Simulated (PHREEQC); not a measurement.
0.084 g of hydrous ferric oxide (600 m²/g; 0.2 weak and 0.005 strong sites per Fe, Dzombak-Morel constants, diffuse double layer) in 1 kg of water with 0.05 mol/kgw of an inert sodium salt and 0.0021 mmol/kgw SrCl2 and 0.049 mmol/kgw CdCl2, at 25 °C; the pH is set by adding NaOH or the inert anion's acid. O2 is buffered at 0.21 atm. CO2 from the air is kept out. No solid was allowed to form.

Base run: PHREEQC, ion-association model, wateq4f.dat. Each further column changes one thing. The table gives Cd sorbed (%).

```json
[
 {"pH": "4", "base": "0.0", "no electrostatic term (-no_edl)": "0.0", "background salt from 0.05 to 0.005 mol/kgw": "0.0", "oxide from 0.084 to 0.42 g/kgw": "0.0", "0.00075 mol/kgw BaCl2 added": "0.0"},
 {"pH": "4.75", "base": "0.1", "no electrostatic term (-no_edl)": "0.1", "background salt from 0.05 to 0.005 mol/kgw": "0.1", "oxide from 0.084 to 0.42 g/kgw": "0.3", "0.00075 mol/kgw BaCl2 added": "0.1"},
 {"pH": "5.12", "base": "0.3", "no electrostatic term (-no_edl)": "0.5", "background salt from 0.05 to 0.005 mol/kgw": "0.2", "oxide from 0.084 to 0.42 g/kgw": "1.3", "0.00075 mol/kgw BaCl2 added": "0.2"},
 {"pH": "5.88", "base": "3.5", "no electrostatic term (-no_edl)": "6.4", "background salt from 0.05 to 0.005 mol/kgw": "3.5", "oxide from 0.084 to 0.42 g/kgw": "16.0", "0.00075 mol/kgw BaCl2 added": "3.3"},
 {"pH": "6.25", "base": "7.1", "no electrostatic term (-no_edl)": "10.0", "background salt from 0.05 to 0.005 mol/kgw": "7.2", "oxide from 0.084 to 0.42 g/kgw": "31.7", "0.00075 mol/kgw BaCl2 added": "6.8"},
 {"pH": "7", "base": "16.1", "no electrostatic term (-no_edl)": "32.2", "background salt from 0.05 to 0.005 mol/kgw": "17.4", "oxide from 0.084 to 0.42 g/kgw": "61.7", "0.00075 mol/kgw BaCl2 added": "15.5"},
 {"pH": "7.75", "base": "56.2", "no electrostatic term (-no_edl)": "79.5", "background salt from 0.05 to 0.005 mol/kgw": "61.1", "oxide from 0.084 to 0.42 g/kgw": "94.7", "0.00075 mol/kgw BaCl2 added": "54.9"},
 {"pH": "8.12", "base": "79.2", "no electrostatic term (-no_edl)": "90.3", "background salt from 0.05 to 0.005 mol/kgw": "83.3", "oxide from 0.084 to 0.42 g/kgw": "98.8", "0.00075 mol/kgw BaCl2 added": "78.1"},
 {"pH": "8.88", "base": "98.3", "no electrostatic term (-no_edl)": "97.2", "background salt from 0.05 to 0.005 mol/kgw": "99.0", "oxide from 0.084 to 0.42 g/kgw": "99.9", "0.00075 mol/kgw BaCl2 added": "97.9"},
 {"pH": "9.25", "base": "99.6", "no electrostatic term (-no_edl)": "97.9", "background salt from 0.05 to 0.005 mol/kgw": "99.8", "oxide from 0.084 to 0.42 g/kgw": "100.0", "0.00075 mol/kgw BaCl2 added": "99.3"},
 {"pH": "10", "base": "100.0", "no electrostatic term (-no_edl)": "97.7", "background salt from 0.05 to 0.005 mol/kgw": "100.0", "oxide from 0.084 to 0.42 g/kgw": "100.0", "0.00075 mol/kgw BaCl2 added": "99.7"}
]
```
